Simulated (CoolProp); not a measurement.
The fluid at 298.15 K and 0.327 MPa expands adiabatically to 0.0351 MPa with isentropic efficiency 0.7. The same conditions are run with several fluids, on thermodynamics alone (safety and materials aside).

Computed with CoolProp (reference Helmholtz-energy equation of state of each fluid (vinyl chloride: Thol 2022; dry air: Lemmon 2000; R1234yf: Lemmon 2022; propane: Lemmon 2009)). Blends and air are pseudo-pure fits.

Rank vinyl chloride, dry air, R1234yf, propane by work (kJ/kg), highest first.

dry air (98.6), propane (74.1), vinyl chloride (50.9), R1234yf (29.5)

| fluid | final temperature (K) | final phase | final density (kg/m³) |
|---|---|---|---|
| vinyl chloride | 236.1 | two-phase, vapour fraction 0.979 | 1.16 |
| dry air | 199.3 | gas | 0.614 |
| R1234yf | 257.9 | gas | 1.89 |
| propane | 245.1 | gas | 0.768 |
